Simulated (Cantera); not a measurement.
## Stirred combustor or abatement burner

A perfectly stirred reactor is fed with 6.70 % C2H6, 19.6 % O2, 73.7 % N2, at 3.20 bar; it is adiabatic with a 625 K inlet, and is followed from long to short residence time, starting on the burning branch (τ in s: 0.091, 0.042, 0.019, 0.009, 0.0042, 0.0019, 0.00089, 0.00041, 0.00019, 8.8e-05, 4.1e-05, 1.9e-05).

Cantera simulation using GRI-Mech 3.0 (53 species, 325 reactions); the numbers are that mechanism's predictions, not measurements.

| τ (s) | T (K) | x C2H6 | x O2 | x HO2 | x CH2CO | x C2H2 | x H2 | x HCN |
|---|---|---|---|---|---|---|---|---|
| 0.091 | 2406 | 7.04e-8 | 0.000364 | 1.74e-7 | 3.29e-8 | 1.12e-6 | 0.0208 | 7.31e-7 |
| 0.042 | 2403 | 1.50e-7 | 0.000444 | 2.15e-7 | 6.88e-8 | 2.16e-6 | 0.0208 | 1.36e-6 |
| 0.019 | 2397 | 3.22e-7 | 0.000598 | 2.98e-7 | 1.43e-7 | 3.96e-6 | 0.0210 | 2.35e-6 |
| 0.0090 | 2387 | 6.52e-7 | 0.000850 | 4.41e-7 | 2.75e-7 | 6.51e-6 | 0.0212 | 3.60e-6 |
| 0.0042 | 2373 | 1.32e-6 | 0.00127 | 6.89e-7 | 5.21e-7 | 1.01e-5 | 0.0215 | 5.12e-6 |
| 0.0019 | 2353 | 2.72e-6 | 0.00193 | 1.11e-6 | 1.00e-6 | 1.52e-5 | 0.0220 | 6.91e-6 |
| 0.00089 | 2327 | 5.38e-6 | 0.00285 | 1.72e-6 | 1.88e-6 | 2.18e-5 | 0.0226 | 8.82e-6 |
| 0.00041 | 2294 | 1.08e-5 | 0.00414 | 2.63e-6 | 3.64e-6 | 3.13e-5 | 0.0234 | 1.11e-5 |
| 0.00019 | 2256 | 2.20e-5 | 0.00586 | 3.95e-6 | 7.21e-6 | 4.67e-5 | 0.0243 | 1.43e-5 |
| 8.8e-5 | 2212 | 4.67e-5 | 0.00834 | 6.07e-6 | 1.50e-5 | 7.67e-5 | 0.0252 | 1.94e-5 |
| 4.1e-5 | 2157 | 0.000110 | 0.0127 | 1.06e-5 | 3.46e-5 | 0.000154 | 0.0262 | 2.85e-5 |
| 1.9e-5 | 625 | 0.0670 | 0.196 | <1e-12 | <1e-12 | <1e-12 | <1e-12 | <1e-12 |
x: mole fraction; the columns are a selection and need not sum to one.
